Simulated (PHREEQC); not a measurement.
Model water analysis in mg/kgw, 20 °C, pH 7.7, pe 2.4: Na 38; K 1.84; Ca 76.8; Mg 63.2; Cl 44; S(6) as SO4 192; Alkalinity as HCO3 330; Ba 0.216; Sr 4.32; Mn(2) 0.408.

Na is adjusted to close the charge balance.
Valence states are taken as typed.

Equilibrium calculation in PHREEQC: ion-association model, phreeqc.dat.

Problem. The ionic strength comes out as 0.0150 mol/kgw. What activity coefficients do HCO3-, K+, Ca+2, SO4-2, Na+ get?

Solution. HCO3- 0.89, K+ 0.88, Ca+2 0.63, SO4-2 0.62, Na+ 0.89.

No solid was allowed to form. The solution is supersaturated, for example in Barite, Rhodochrosite, so a real one may precipitate; this is no full list.
